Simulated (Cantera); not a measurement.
Input: 1 mol Fe₂O₃, a varied amount of O₂, 7.4 mol CO₂, equilibrated at 13.3 mbar.

Equilibrium computed with Cantera from the NASA thermochemical tables; the gas is ideal and each condensed phase is pure. Candidate condensed phases: C, Fe, Fe(CO)₅, FeO, Fe₂O₃, Fe₃O₄; 15 gas species. Mutual solubility and eutectic melting of coexisting phases are not modelled. Kinetics and transport are ignored.

Stable condensed phases, one row left out:

```
T in K \ n(O₂) in mol
         0.11 0.12 0.14 0.17  0.2 0.23 0.27 0.31 0.36 0.42 0.49
   1800     A    A    A    A    A    A    A    A    A    A    A
   1725     A    A    A    A    A    A    A    A    A    A    A
   1650     A    A    A    A    A    A    A    A    A    A    A
   1575     A    A    A    A    A    A    A    A    A    A    A
   1500     A    A    A    A    A    A    A    A    A    A    A
   1350     B    B    B    B    B    B    B    B    B    B    B
   1275     B    B    B    B    B    B    B    B    B    B    B
   1200     B    B    B    B    B    B    B    B    B    B    B
   1125     B    B    B    B    B    B    B    B    B    B    B
   1050     B    B    B    B    B    B    B    B    B    B    B
```

A: Fe₃O₄; B: Fe₂O₃.

### Question
Give the row for 1425 K.

### Answer
0.11: Fe₃O₄; 0.12: Fe₃O₄; 0.14: Fe₃O₄; 0.17: Fe₃O₄; 0.2: Fe₃O₄; 0.23: Fe₃O₄; 0.27: Fe₂O₃ + Fe₃O₄; 0.31: Fe₂O₃ + Fe₃O₄; 0.36: Fe₂O₃ + Fe₃O₄; 0.42: Fe₂O₃ + Fe₃O₄; 0.49: Fe₂O₃.
